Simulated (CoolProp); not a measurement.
CHF3 (R23) at 293.15 K and 0.667 MPa is compressed adiabatically to 5.05 MPa with isentropic efficiency 0.8. Each further row changes one setting.

Model: reference Helmholtz-energy equation of state, Penoncello 2003, in CoolProp.

| case | work (kJ/kg) | final temperature (K) | final density (kg/m³) |
|---|---|---|---|
| as stated | … | … | 110 |
| efficiency 1 | … | … | … |
| efficiency 0.65 | … | … | … |

Task: What belongs in the gaps?

Result: 
- as stated, work (kJ/kg): 95.8
- as stated, final temperature (K): 429.0
- efficiency 1, work (kJ/kg): 76.7
- efficiency 1, final temperature (K): 410.5
- efficiency 1, final density (kg/m³): 118
- efficiency 0.65, work (kJ/kg): 118
- efficiency 0.65, final temperature (K): 450.4
- efficiency 0.65, final density (kg/m³): 102
